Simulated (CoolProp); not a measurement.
CHF3 (R23) at 442.07 K and 7.2 MPa is throttled through a valve to 4.74 MPa with no heat exchange. Each further row changes one setting.

The numbers come from the reference Helmholtz-energy equation of state, Penoncello 2003 in CoolProp.

```csv
case,temperature change (K),final phase,final density (kg/m³)
as stated,…,gas,…
outlet pressure 1.42 MPa,…,gas,…
outlet pressure 6.16 MPa,…,…,132
```

Task: What belongs in the gaps?

Result: 
- as stated, temperature change (K): -9.8
- as stated, final density (kg/m³): 101
- outlet pressure 1.42 MPa, temperature change (K): -25.1
- outlet pressure 1.42 MPa, final density (kg/m³): 29.6
- outlet pressure 6.16 MPa, temperature change (K): -4.0
- outlet pressure 6.16 MPa, final phase: supercritical
